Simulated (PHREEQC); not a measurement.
Brackish or sea water: an equilibrium model

Synthetic water in mg/kgw, 25 °C, pH 7.93:

```json
[
 {"constituent": "Na", "mg/kgw": "2150"},
 {"constituent": "K", "mg/kgw": "223"},
 {"constituent": "Ca", "mg/kgw": "627"},
 {"constituent": "Mg", "mg/kgw": "287"},
 {"constituent": "Cl", "mg/kgw": "4340"},
 {"constituent": "S(6) as SO4", "mg/kgw": "1390"},
 {"constituent": "Alkalinity as HCO3", "mg/kgw": "2.58"},
 {"constituent": "Sr", "mg/kgw": "148"}
]
```

Valence states are taken as typed.

Computed with PHREEQC (Pitzer model, pitzer.dat).

Each row changes one thing in this solution. No solid was allowed to form.

```csv
case,ionic strength (mol/kgw),HCO3- (mol/kgw),CO2 (mol/kgw),CO3-2 (mol/kgw),MgOH+ (mol/kgw),MgCO3 (mol/kgw),SI of Gypsum (CaSO4:2H2O),SI of Celestite (SrSO4)
as made,0.198,3.86e-5,7.52e-7,5.63e-7,5.49e-7,3.52e-7,-0.33,+0.77
pH from 7.93 to 7.43 at the same alkalinity,0.198,4.11e-5,2.54e-6,1.90e-7,(withheld),1.19e-7,-0.33,+0.77
Ca from 627 to 1880 mg/kgw,0.261,3.81e-5,(withheld),7.32e-7,5.26e-7,3.26e-7,+0.00,+0.62
```

**Question.** Fill in the missing entries.

**Answer.** 
- pH from 7.93 to 7.43 at the same alkalinity, MgOH+ (mol/kgw): 1.74e-7
- Ca from 627 to 1880 mg/kgw, CO2 (mol/kgw): 7.37e-7

Complexes and solids missing from the database can't appear. Some of these states are supersaturated (in Celestite, for instance).
